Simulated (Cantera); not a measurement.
Input: 1 mol Si₃N₄, a varied amount of CO₂, 2.5 mol H₂, at 495 Torr.

Method: chemical equilibrium by Gibbs-energy minimisation in Cantera with the NASA 1993 tables (ideal gas, pure condensed phases). Candidate condensed phases: C, C₆H₆, C₇H₈, C₈H₁₈, H₂O, Si, SiC, SiO₂, Si₂N₂O, Si₃N₄; 151 gas species. Mutual solubility and eutectic melting of coexisting phases are not modelled. The numbers say what is thermodynamically allowed, not how fast it happens.

Stable condensed phases, one row left out:

```
T in °C \ n(CO₂) in mol
         0.016 0.029  0.05 0.089  0.16  0.28  0.49
   1827      A     A     A     A     A     B     B
   1727      C     D     D     D     D     D     D
   1627      D     D     D     D     E     E     E
   1527      D     E     E     E     E     E     E
   1327      E     E     E     E     E     E     E
   1227      E     E     E     E     E     F     G
   1127      E     E     E     F     G     G     G
   1027      F     G     G     G     G     G     G
```

A: Si + SiC; B: Si + SiC + Si₂N₂O; C: Si + SiC + Si₃N₄; D: Si + SiC + Si₂N₂O + Si₃N₄; E: SiC + Si₂N₂O + Si₃N₄; F: C + SiC + Si₂N₂O + Si₃N₄; G: C + Si₂N₂O + Si₃N₄.

Problem. Give the row for 1427 °C.

Solution. 0.016: SiC + Si₂N₂O + Si₃N₄; 0.029: SiC + Si₂N₂O + Si₃N₄; 0.05: SiC + Si₂N₂O + Si₃N₄; 0.089: SiC + Si₂N₂O + Si₃N₄; 0.16: SiC + Si₂N₂O + Si₃N₄; 0.28: SiC + Si₂N₂O + Si₃N₄; 0.49: SiC + Si₂N₂O + Si₃N₄.
